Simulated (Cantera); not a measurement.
Standard-state values (1 bar) from the NASA 1993 polynomials, evaluated with Cantera. Values are per mole of reaction as written; species without (g) are pure solids or liquids, kept so even where they would boil at 1 bar.

Q: Between 575 and 1575 K, where is each reaction favourable under standard conditions?
- 3 H₂O(g) + 2 CrN = 6 H(g) + Cr₂O₃ + N₂(g)
- 2 NH₃(g) + Cr₂O₃ + 2 Cr = 2 Cr₂N + 3 H₂O(g)

A: 
- 3 H₂O(g) + 2 CrN = 6 H(g) + Cr₂O₃ + N₂(g): ΔG° is 943 kJ at 575 K and 545 kJ at 1575 K; it stays positive (K < 1). ΔH° is 1203 kJ and ΔS° 418 J/K at 1575 K.
- 2 NH₃(g) + Cr₂O₃ + 2 Cr = 2 Cr₂N + 3 H₂O(g): ΔG° is 144 kJ at 575 K and -43 kJ at 1575 K; it changes sign between 1175 and 1375 K. ΔH° is 254 kJ and ΔS° 188 J/K at 1575 K.
